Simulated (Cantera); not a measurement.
**Equilibrium for silicon carbide growth: SiH4 + C2H2 + H2**

Feed: 1 mol SiH4, 0.039 mol C2H2, 48 mol H2.

Method: chemical equilibrium by Gibbs-energy minimisation in Cantera with the NASA 1993 tables (ideal gas, pure condensed phases). Candidate condensed phases: C, C6H6, C7H8, C8H18, Si, SiC; 87 gas species. Mutual solubility and eutectic melting of coexisting phases are not modelled. Rates play no part.

Stable condensed phases:

```
T in K \ P in Pa
            100    200    400    790   1600   3200   6300  13000  25000  50000 100000
   2350       A      A      A      A      A      A      A      B      B      B      B
   2250       A      A      A      A      A      C      B      B      B      B      B
   2150       A      A      C      C      B      B      B      B      B      B      B
   2050       C      C      C      B      B      B      B      B      B      B      B
   1950       C      B      B      B      B      B      B      B      B      B      B
   1850       B      B      B      B      B      B      B      B      B      B      B
   1750       B      B      B      B      B      B      B      B      B      B      B
   1650       B      B      B      B      B      B      B      B      B      B      B
   1550       B      B      B      B      B      B      B      B      B      B      B
   1450       B      B      B      B      B      B      B      B      B      B      B
   1350       B      B      B      B      B      B      B      B      B      B      B
```

A: gas only; B: Si + SiC; C: SiC.
